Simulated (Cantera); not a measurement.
A closed system holds: 1 mol SiH4, 1.4 mol H2O, 33 mol N2.

Method: chemical equilibrium by Gibbs-energy minimisation in Cantera with the NASA 1993 tables (ideal gas, pure condensed phases). Candidate condensed phases: H2O, Si, SiO2, Si2N2O, Si3N4; 35 gas species. N2 is the only nitrogen source here; it is nearly inert below about 1500 K, so the nitride shown seldom forms there in practice. Mutual solubility and eutectic melting of coexisting phases are not modelled. The tables hold silica as quartz up to 1696 K and as liquid above; real silica turns to tridymite and cristobalite and melts near 1996 K. Gases not in the tables: Si(OH)4. Rates play no part.

Stable condensed phases, one row left out:

```
T in K \ P in Pa
              5     26    140    710   3700  19000 100000
   1923       A      A      A      B      B      B      C
   1823       A      A      B      B      B      B      C
   1723       A      B      B      B      B      C      C
   1623       B      B      B      B      C      C      C
   1423       B      C      C      C      C      C      C
   1323       C      C      C      C      C      C      C
   1223       C      C      C      C      C      C      C
   1123       C      C      C      C      C      C      C
   1023       C      C      C      C      C      C      C
    923       C      C      C      C      C      C      C
    823       C      C      C      C      C      C      C
    723       C      C      C      C      C      C      C
```

A: gas only; B: SiO2; C: SiO2 + Si2N2O.

Give the row for 1523 K.

5: SiO2; 26: SiO2; 140: SiO2; 710: SiO2 + Si2N2O; 3700: SiO2 + Si2N2O; 19000: SiO2 + Si2N2O; 100000: SiO2 + Si2N2O.
